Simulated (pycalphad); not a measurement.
Source of the numbers: pycalphad with the COST 507 light-alloy database (1999); pressure 1 atm. The data set is of 1999 and partly superseded. Phase fractions are per mole of atoms.

Task: Give the equilibrium state of B-5.41N (at.%) at 2127 °C.

Result: liquid, fraction 0.892, with <0.01 N at.%; BN_HP4, fraction 0.108, with 50.0 N at.%.

Task: Give the equilibrium state of B-5.41N (at.%) at 1877 °C.

Result: 
```
T = 2150.00 K, P = 101325 Pa, N = 1 mol of atoms
G = -74125 J/mol, H = 31973 J/mol, S = 49.35 J/(mol K)  (SER reference)
chemical potentials (J/mol): B -61365, N -297232
phase             fraction       x(B)       x(N)
BETA_RHOMBO_B       0.8918     1.0000       none
BN_HP4              0.1082     0.5000     0.5000
```

Database names, with the compositions (at.%) that they take in these runs: BN_HP4: B 50 N 50. BETA_RHOMBO_B is β-boron. An entry "none" or "no" means that the model of the phase leaves that element out.
